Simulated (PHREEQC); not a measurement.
Part of a PHREEQC output (ion-association model, phreeqc.dat) (species under 1e-09 mol/kgw left out):

```
Initial solution 1.

-----------------------------Solution composition------------------------------

	Elements           Molality       Moles

	K                 8.000e-01   8.000e-01
	N(-3)             6.500e-02   6.500e-02
	S(6)              4.000e-01   4.000e-01

----------------------------Description of solution----------------------------

                                       pH  =  11.151      Charge balance
                                       pe  =   4.000
    Specific Conductance (µS/cm,  25°C)  = 49930
                        Density (g/cm³)  =   1.04915
                               Volume (L)  =   1.02069
                        Activity of water  =   0.981
                 Ionic strength (mol/kgw)  =   8.804e-01
                       Mass of water (kg)  =   1.000e+00
                 Total alkalinity (eq/kg)  =   6.500e-02
                       Temperature (°C)  =  25.00
                  Electrical balance (eq)  =  -1.253e-10
 Percent error, 100*(Cat-|An|)/(Cat+|An|)  =  -0.00
                               Iterations  =   7
                                  Total H  = 1.112122e+02
                                  Total O  = 5.710860e+01

----------------------------Distribution of species----------------------------

                                               Log       Log       Log    mole V
   Species          Molality    Activity  Molality  Activity     Gamma  cm³/mol

   OH-             2.388e-03   1.406e-03    -2.622    -2.852    -0.230     -2.29
   H2O             5.551e+01   9.812e-01     1.744    -0.008     0.000     18.07
K             8.000e-01
   K+              6.396e-01   3.881e-01    -0.194    -0.411    -0.217      9.78
   KSO4-           1.604e-01   1.061e-01    -0.795    -0.974    -0.180     34.96
N(-3)         6.500e-02
   NH3             6.261e-02   7.668e-02    -1.203    -1.115     0.088     24.42
   NH4+            1.771e-03   9.507e-04    -2.752    -3.022    -0.270     18.50
   NH4SO4-         6.168e-04   4.764e-04    -3.210    -3.322    -0.112     40.59
S(6)          4.000e-01
   SO4-2           2.390e-01   3.889e-02    -0.622    -1.410    -0.789     17.94
   KSO4-           1.604e-01   1.061e-01    -0.795    -0.974    -0.180     34.96
   NH4SO4-         6.168e-04   4.764e-04    -3.210    -3.322    -0.112     40.59

------------------------------Saturation indices-------------------------------

  Phase               SI** log IAP   log K(298 K,   1 atm)

  H2(g)           -30.35    -33.45   -3.10  H2
  H2O(g)           -1.51     -0.01    1.50  H2O
  NH3(g)           -2.91     -1.12    1.80  NH3
  O2(g)           -22.60    -25.49   -2.89  O2

**For a gas, SI = log10(fugacity). Fugacity = pressure * phi / 1 atm.
  For ideal gases, phi = 1.
```

**Question.** What share of the N does its main species hold, and what mean charge does dissolved N carry?

**Answer.** NH3 holds 96 % of the N; over all its species the charge per N is 0.02.

This is a speciation only: nothing precipitates in the calculation. The ionic strength is past about 0.7 mol/kgw, beyond the range of this activity model, so the values are rough. Rows of some solids may be left out of the saturation table. The pe isn't typed and stays at its default of 4, so the indices of metals, sulfur and redox gases mean little.
